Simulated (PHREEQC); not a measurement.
PHREEQC input (ion-association model, phreeqc.dat):

```
SOLUTION 1
  temp 88
  units mol/kgw
  pH 7 charge
  F 0.00348
  N(-3) 0.00094
  Cl 0.06
END
```

Output:

```
Initial solution 1.

-----------------------------Solution composition------------------------------

	Elements           Molality       Moles

	Cl                6.000e-02   6.000e-02
	F                 3.480e-03   3.480e-03
	N(-3)             9.400e-04   9.400e-04

----------------------------Description of solution----------------------------

                                       pH  =   1.310      Charge balance
                                       pe  =   4.000
    Specific Conductance (µS/cm,  88°C)  = 59161
                        Density (g/cm³)  =   0.96781
                               Volume (L)  =   1.03561
                        Activity of water  =   0.998
                 Ionic strength (mol/kgw)  =   6.002e-02
                       Mass of water (kg)  =   1.000e+00
                 Total alkalinity (eq/kg)  =  -6.254e-02
                       Temperature (°C)  =  88.00
                  Electrical balance (eq)  =  -6.296e-15
 Percent error, 100*(Cat-|An|)/(Cat+|An|)  =  -0.00
                               Iterations  =   9
                                  Total H  = 1.110787e+02
                                  Total O  = 5.550622e+01

----------------------------Distribution of species----------------------------

                                               Log       Log       Log    mole V
   Species          Molality    Activity  Molality  Activity     Gamma  cm³/mol

   H+              5.908e-02   4.896e-02    -1.229    -1.310    -0.082      0.00
   OH-             9.539e-12   7.397e-12   -11.020   -11.131    -0.110     -4.65
   H2O             5.551e+01   9.979e-01     1.744    -0.001     0.000     18.64
Cl            6.000e-02
   Cl-             6.000e-02   4.673e-02    -1.222    -1.330    -0.109     17.30
F             3.480e-03
   HF              3.462e-03   3.510e-03    -2.461    -2.455     0.006     14.00
   F-              1.755e-05   1.361e-05    -4.756    -4.866    -0.110     -2.79
   HF2-            2.531e-07   1.992e-07    -6.597    -6.701    -0.104     22.39
H(0)          1.995e-14
   H2              9.973e-15   1.011e-14   -14.001   -13.995     0.006     28.57
N(-3)         9.400e-04
   NH4+            9.400e-04   7.162e-04    -3.027    -3.145    -0.118     17.95
   NH3             3.140e-10   3.184e-10    -9.503    -9.497     0.006     24.05
O(0)          0.000e+00
   O2              0.000e+00   0.000e+00   -47.613   -47.607     0.006     33.47

------------------------------Saturation indices-------------------------------

  Phase               SI** log IAP   log K(361 K,   1 atm)

  H2(g)           -10.88    -14.00   -3.12  H2
  H2O(g)           -0.20     -0.00    0.20  H2O
  NH3(g)          -10.25     -9.50    0.75  NH3
  O2(g)           -44.49    -47.61   -3.11  O2

**For a gas, SI = log10(fugacity). Fugacity = pressure * phi / 1 atm.
  For ideal gases, phi = 1.
```

Precipitation was switched off in this run. Complexes and solids missing from the database can't appear. At this temperature some constants are extrapolated from 25 °C, and those without enthalpy data are left unchanged. Rows of some solids may be left out of the saturation table. The pe isn't typed and stays at its default of 4, so the indices of metals, sulfur and redox gases mean little. Solids whose constants lack an enthalpy keep their 25 °C log K in the table.
